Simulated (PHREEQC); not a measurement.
Part of a PHREEQC output (ion-association model, phreeqc.dat) (species under 1e-09 mol/kgw left out):

```
Initial solution 1.

-----------------------------Solution composition------------------------------

	Elements           Molality       Moles

	F                 2.870e-02   2.870e-02
	N(-3)             1.350e-02   1.350e-02
	P                 6.000e-04   6.000e-04
	Si                8.500e-05   8.500e-05

----------------------------Description of solution----------------------------

                                       pH  =   3.094      Charge balance
                                       pe  =   4.000
    Specific Conductance (µS/cm,  25°C)  = 1882
                        Density (g/cm³)  =   0.99747
                               Volume (L)  =   1.00341
                        Activity of water  =   0.999
                 Ionic strength (mol/kgw)  =   1.448e-02
                       Mass of water (kg)  =   1.000e+00
                 Total alkalinity (eq/kg)  =  -1.580e-02
                       Temperature (°C)  =  25.00
                  Electrical balance (eq)  =  -1.030e-18
 Percent error, 100*(Cat-|An|)/(Cat+|An|)  =  -0.00
                               Iterations  =  12
                                  Total H  = 1.110831e+02
                                  Total O  = 5.550862e+01

----------------------------Distribution of species----------------------------

                                               Log       Log       Log    mole V
   Species          Molality    Activity  Molality  Activity     Gamma  cm³/mol

   H+              8.942e-04   8.057e-04    -3.049    -3.094    -0.045      0.00
   H2O             5.551e+01   9.993e-01     1.744    -0.000     0.000     18.07
F             2.870e-02
   HF              1.382e-02   1.387e-02    -1.860    -1.858     0.001     12.50
   F-              1.299e-02   1.148e-02    -1.886    -1.940    -0.054     -1.23
   HF2-            6.891e-04   6.105e-04    -3.162    -3.214    -0.053     22.14
   SiF6-2          8.500e-05   5.302e-05    -4.071    -4.276    -0.205     42.91
N(-3)         1.350e-02
   NH4+            1.350e-02   1.187e-02    -1.870    -1.926    -0.056     18.04
   NH3             8.369e-09   8.397e-09    -8.077    -8.076     0.001     24.42
P             6.000e-04
   H2PO4-          5.428e-04   4.831e-04    -3.265    -3.316    -0.051     33.31
   H3PO4           5.712e-05   5.731e-05    -4.243    -4.242     0.001     47.41
   HPO4-2          5.969e-08   3.723e-08    -7.224    -7.429    -0.205      7.04
Si            8.500e-05
   SiF6-2          8.500e-05   5.302e-05    -4.071    -4.276    -0.205     42.91

------------------------------Saturation indices-------------------------------

  Phase               SI** log IAP   log K(298 K,   1 atm)

  Chalcedony       -6.89    -10.44   -3.55  SiO2
  H2(g)           -14.24    -17.34   -3.10  H2
  H2O(g)           -1.50     -0.00    1.50  H2O
  NH3(g)           -9.87     -8.08    1.80  NH3
  O2(g)           -54.81    -57.71   -2.89  O2
  Quartz           -6.46    -10.44   -3.98  SiO2
  SiO2(a)          -7.73    -10.44   -2.71  SiO2

**For a gas, SI = log10(fugacity). Fugacity = pressure * phi / 1 atm.
  For ideal gases, phi = 1.
```

### Question
What share of the P does its main species hold, and what mean charge does dissolved P carry?

### Answer
H2PO4- holds 90 % of the P; over all its species the charge per P is -0.90.

This is a speciation only: nothing precipitates in the calculation. SiF6-2 is the database's only silicon fluoride. Rows of some solids may be left out of the saturation table. The pe isn't typed and stays at its default of 4, so the indices of metals, sulfur and redox gases mean little. The printed conductance leaves out ions that have no diffusion coefficient in the database.
